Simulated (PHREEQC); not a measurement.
PHREEQC input (ion-association model, wateq4f.dat):

```
SOLUTION 1
  temp 25
  units mmol/kgw
  pH 7 charge
  B 11.7
  F 46.8
  Cu(2) 5.85
  N(5) 0.95
  Cl 0.102
  Fe(3) 0.034
END
```

Output (species under 1e-10 mol/kgw left out):

```
Initial solution 1.

-----------------------------Solution composition------------------------------

	Elements           Molality       Moles

	B                 1.170e-02   1.170e-02
	Cl                1.020e-04   1.020e-04
	Cu(2)             5.850e-03   5.850e-03
	F                 4.680e-02   4.680e-02
	Fe(3)             3.400e-05   3.400e-05
	N(5)              9.500e-04   9.500e-04

----------------------------Description of solution----------------------------

                                       pH  =   2.781      Charge balance
                                       pe  =   4.000
                        Activity of water  =   1.000
                 Ionic strength (mol/kgw)  =   1.918e-02
                       Mass of water (kg)  =   1.000e+00
                 Total alkalinity (eq/kg)  =  -3.612e-02
                       Temperature (°C)  =  25.00
                  Electrical balance (eq)  =   4.612e-17
 Percent error, 100*(Cat-|An|)/(Cat+|An|)  =   0.00
                               Iterations  =  12
                                  Total H  = 1.110236e+02
                                  Total O  = 5.551418e+01

----------------------------Distribution of species----------------------------

                                               Log       Log       Log    mole V
   Species          Molality    Activity  Molality  Activity     Gamma  cm³/mol

   H+              1.856e-03   1.654e-03    -2.731    -2.781    -0.050      0.00
   H2O             5.551e+01   9.995e-01     1.744    -0.000     0.000     18.07
B             1.170e-02
   BF4-            9.345e-03   8.075e-03    -2.029    -2.093    -0.063     (0)
   H3BO3           1.239e-03   1.244e-03    -2.907    -2.905     0.002     (0)
   BF3OH-          8.372e-04   7.234e-04    -3.077    -3.141    -0.063     (0)
   BF2(OH)2-       2.786e-04   2.408e-04    -3.555    -3.618    -0.063     (0)
   BF(OH)3-        9.491e-07   8.201e-07    -6.023    -6.086    -0.063     (0)
   H2BO3-          5.009e-10   4.328e-10    -9.300    -9.364    -0.063     (0)
Cl            1.020e-04
   Cl-             1.011e-04   8.790e-05    -3.995    -4.056    -0.061     (0)
   CuCl+           9.332e-07   8.132e-07    -6.030    -6.090    -0.060     (0)
Cu(2)         5.850e-03
   Cu+2            5.730e-03   3.437e-03    -2.242    -2.464    -0.222     (0)
   CuF+            1.187e-04   1.036e-04    -3.926    -3.985    -0.059     (0)
   CuCl+           9.332e-07   8.132e-07    -6.030    -6.090    -0.060     (0)
   CuOH+           2.384e-08   2.077e-08    -7.623    -7.683    -0.060     (0)
   Cu2(OH)2+2      3.254e-10   1.888e-10    -9.488    -9.724    -0.236     (0)
F             4.680e-02
   BF4-            9.345e-03   8.075e-03    -2.029    -2.093    -0.063     (0)
   HF              4.089e-03   4.107e-03    -2.388    -2.386     0.002     (0)
   F-              1.905e-03   1.656e-03    -2.720    -2.781    -0.061     (0)
   BF3OH-          8.372e-04   7.234e-04    -3.077    -3.141    -0.063     (0)
   BF2(OH)2-       2.786e-04   2.408e-04    -3.555    -3.618    -0.063     (0)
   CuF+            1.187e-04   1.036e-04    -3.926    -3.985    -0.059     (0)
   H2F2            4.377e-05   4.397e-05    -4.359    -4.357     0.002     (0)
   HF2-            3.003e-05   2.609e-05    -4.523    -4.583    -0.061     (0)
   FeF3            2.350e-05   2.360e-05    -4.629    -4.627     0.002     (0)
   FeF2+           1.027e-05   8.994e-06    -4.988    -5.046    -0.058     (0)
   BF(OH)3-        9.491e-07   8.201e-07    -6.023    -6.086    -0.063     (0)
   FeF+2           2.318e-07   1.365e-07    -6.635    -6.865    -0.230     (0)
Fe(3)         3.400e-05
   FeF3            2.350e-05   2.360e-05    -4.629    -4.627     0.002     (0)
   FeF2+           1.027e-05   8.994e-06    -4.988    -5.046    -0.058     (0)
   FeF+2           2.318e-07   1.365e-07    -6.635    -6.865    -0.230     (0)
   FeOH+2          3.447e-10   2.029e-10    -9.463    -9.693    -0.230     (0)
   Fe+3            1.469e-10   5.200e-11    -9.833   -10.284    -0.451     (0)
N(5)          9.500e-04
   NO3-            9.500e-04   8.233e-04    -3.022    -3.084    -0.062     (0)

------------------------------Saturation indices-------------------------------

  Phase               SI** log IAP   log K(298 K,   1 atm)

  Atacamite        -7.98     -0.64    7.34  Cu2(OH)3Cl
  Cu(OH)2          -5.54      3.10    8.64  Cu(OH)2
  Cu2(OH)3NO3      -8.91      0.33    9.24  Cu2(OH)3NO3
  CuF2             -7.41     -8.03   -0.62  CuF2
  CuF2:2H2O        -3.48     -8.03   -4.55  CuF2:2H2O
  Fe(OH)2.7Cl.3    -0.95     -3.99   -3.04  Fe(OH)2.7Cl0.3
  Fe(OH)3(a)       -6.83     -1.94    4.89  Fe(OH)3
  Goethite         -0.94     -1.94   -1.00  FeOOH
  H2(g)           -13.56    -16.71   -3.15  H2
  H2O(g)           -1.51     -0.00    1.51  H2O
  Hematite          0.13     -3.88   -4.01  Fe2O3
  Maghemite       -10.27     -3.88    6.39  Fe2O3
  Melanothallite  -14.31    -10.58    3.73  CuCl2
  O2(g)           -56.06    -58.95   -2.89  O2
  Tenorite         -4.52      3.10    7.62  CuO

**For a gas, SI = log10(fugacity). Fugacity = pressure * phi / 1 atm.
  For ideal gases, phi = 1.
```

Precipitation was switched off in this run. The solution is supersaturated, for example in Hematite (slow to form), so a real one may precipitate; this is no full list. Real BF4- forms and hydrolyses slowly; the run takes it at equilibrium. Fluoro complexes past AlF4- and FeF3 are missing from the database. Rows of some solids may be left out of the saturation table. The pe isn't typed and stays at its default of 4, so the indices of metals, sulfur and redox gases mean little.
